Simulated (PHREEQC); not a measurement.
Predominance of As at 40 °C: total As 0.0001 mol/kgw, Cl 0.013, in an inert sodium salt; pH is set by adding NaOH or an inert acid, and the ionic strength runs from 0.14 to 0.60 mol/kgw over the map. No CO2 enters from the air. The second axis is pe, inside the stability field of water, with full redox equilibrium. Only these solids could form: Arsenolite, As_native.  Each point names the form that holds most of the As.

The numbers come from PHREEQC with the ion-association model, wateq4f.dat.

**Question.** At pe = 10, how does the predominant form change with pH (grid from 1 to 9, step 1)?

**Answer.** H3AsO4 (aq) at pH 1 to 2; H2AsO4- at pH 3 to 6; HAsO4-2 at pH 7 to 9.

**Question.** At pe = -6, how does the predominant form change with pH (grid from 7 to 13, step 1)?

**Answer.** As_native (solid) at pH 7 to 8; H2AsO3- at pH 9 to 10; AsO4-3 at pH 11 to 13.

Phases and species missing from the database can't appear, and slow reactions may keep a real system off this map. Constants without temperature data keep their 25 °C values here. Bromine and chlorine redox is not in the database.
